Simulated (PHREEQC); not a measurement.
0.5 mol of Matlockite (PbClF) is brought to equilibrium with 1 kg of water holding 0.022 mol LiCl, with rising amounts of Ba(NO3)2, at 25 °C. Oxygen is held at 0.21 atm. No CO2 enters from the air. Solids allowed: Matlockite, BaF2, PbF2, Litharge, Cotunnite, Laurionite. Others were left out.

Model: ion-association model, wateq4f.dat, run in PHREEQC.

| Ba(NO3)2 added (mol) | pH | dissolved Pb (mol/kgw) | dissolved Cl (mol/kgw) | dissolved F (mol/kgw) | PbNO3+ (mol/kgw) |
|---|---|---|---|---|---|
| 0 | 5.92 | 0.000248 | 0.0222 | 0.000248 | 0 |
| 0.0125 | 5.93 | 0.000307 | 0.0223 | 0.000307 | 3.08e-5 |
| 0.025 | 5.94 | 0.000351 | 0.0224 | 0.000351 | 5.82e-5 |
| 0.0375 | 5.95 | 0.000386 | 0.0224 | 0.000386 | 8.34e-5 |
| 0.05 | 5.96 | 0.000416 | 0.0224 | 0.000416 | 0.000107 |
| 0.0625 | 5.96 | 0.000443 | 0.0224 | 0.000443 | 0.000129 |
| 0.0875 | 5.97 | 0.000488 | 0.0225 | 0.000488 | 0.000171 |
| 0.1 | 5.97 | 0.000507 | 0.0225 | 0.000507 | 0.000191 |
| 0.112 | 5.98 | 0.000524 | 0.0225 | 0.000524 | 0.000209 |
| 0.125 | 5.98 | 0.000540 | 0.0225 | 0.000540 | 0.000229 |
| 0.137 | 5.98 | 0.000554 | 0.0226 | 0.000554 | 0.000246 |
| 0.15 | 5.99 | 0.000569 | 0.0226 | 0.000569 | 0.000264 |
